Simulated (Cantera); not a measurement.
Cantera with NASA thermochemical tables; ideal gases at 1 bar, condensed phases pure. Values are per mole of reaction as written; species without (g) are pure solids or liquids, kept so even where they would boil at 1 bar. TiC, TiO: taken at fixed stoichiometry.

3 CO(g) + TiO ⇌ TiC + 2 CO2(g)

| T (K) | ΔH° (kJ) | ΔS° (J/K) | ΔG° (kJ) | log10 K |
|---|---|---|---|---|
| 750 | -98.9 | -181.6 | 37.3 | -2.60 |
| 800 | -98.8 | -181.5 | 46.4 | -3.03 |
| 850 | (withheld) | (withheld) | (withheld) | (withheld) |
| 900 | -98.6 | -181.3 | 64.6 | -3.75 |
| 950 | -98.5 | -181.2 | 73.6 | -4.05 |
| 1000 | (withheld) | (withheld) | (withheld) | (withheld) |
| 1050 | (withheld) | (withheld) | (withheld) | (withheld) |
| 1100 | -98.4 | -181.1 | 100.8 | -4.79 |
| 1150 | -98.4 | -181.1 | 109.8 | -4.99 |
| 1200 | (withheld) | (withheld) | (withheld) | (withheld) |
| 1250 | -98.4 | -181.1 | 128.0 | -5.35 |

Q: Fill in the missing entries.

A: 
- 850, ΔH° (kJ): -98.7
- 850, ΔS° (J/K): -181.4
- 850, ΔG° (kJ): 55.5
- 850, log10 K: -3.41
- 1000, ΔH° (kJ): -98.5
- 1000, ΔS° (J/K): -181.2
- 1000, ΔG° (kJ): 82.7
- 1000, log10 K: -4.32
- 1050, ΔH° (kJ): -98.4
- 1050, ΔS° (J/K): -181.1
- 1050, ΔG° (kJ): 91.7
- 1050, log10 K: -4.56
- 1200, ΔH° (kJ): -98.4
- 1200, ΔS° (J/K): -181.1
- 1200, ΔG° (kJ): 118.9
- 1200, log10 K: -5.18
